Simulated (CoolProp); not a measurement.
Properties of CF3OCH3 (HFE-143m) along the isobar 6.73 MPa (Tc = 104.8 °C, pc = 3.645 MPa, ω = 0.289).

The numbers come from the reference Helmholtz-energy equation of state, Akasaka 2012 in CoolProp.

| T (°C) | phase | density (kg/m³) | cp (kJ/(kg K)) | cv (kJ/(kg K)) | Joule-Thomson coefficient (K/MPa) |
|---|---|---|---|---|---|
| 32.65 | liquid | [?] | 1.440 | 0.9929 | -0.1039 |
| 40.25 | liquid | 1078 | 1.462 | 1.002 | -0.05809 |
| 47.85 | liquid | 1054 | 1.487 | 1.012 | -0.004006 |
| 55.45 | liquid | 1028 | [?] | 1.022 | 0.06061 |
| 63.05 | liquid | 1002 | 1.545 | 1.032 | 0.1388 |
| 70.65 | liquid | 973.2 | 1.581 | 1.042 | 0.2348 |
| 78.35 | liquid | 942.5 | 1.623 | 1.053 | 0.3565 |
| 85.95 | liquid | 909.7 | 1.674 | 1.064 | 0.5098 |
| 93.55 | liquid | [?] | 1.737 | [?] | 0.7101 |
| 101.15 | liquid | 834.1 | 1.816 | 1.087 | 0.9800 |
| 108.75 | supercritical | [?] | 1.924 | 1.100 | 1.359 |
| 116.35 | supercritical | 737.1 | 2.074 | [?] | 1.917 |
| 124.05 | supercritical | 674.1 | 2.292 | 1.127 | 2.781 |
| 131.65 | supercritical | 599.6 | 2.534 | 1.140 | 4.011 |
| 139.25 | supercritical | 519.0 | 2.598 | 1.149 | 5.316 |
| 146.85 | supercritical | 448.0 | 2.433 | 1.153 | 6.212 |

Q: Some entries are withheld; supply them.

A: 
- 32.65, density (kg/m³): 1101
- 55.45, cp (kJ/(kg K)): 1.514
- 93.55, density (kg/m³): 873.8
- 93.55, cv (kJ/(kg K)): 1.075
- 108.75, density (kg/m³): 789.1
- 116.35, cv (kJ/(kg K)): 1.113
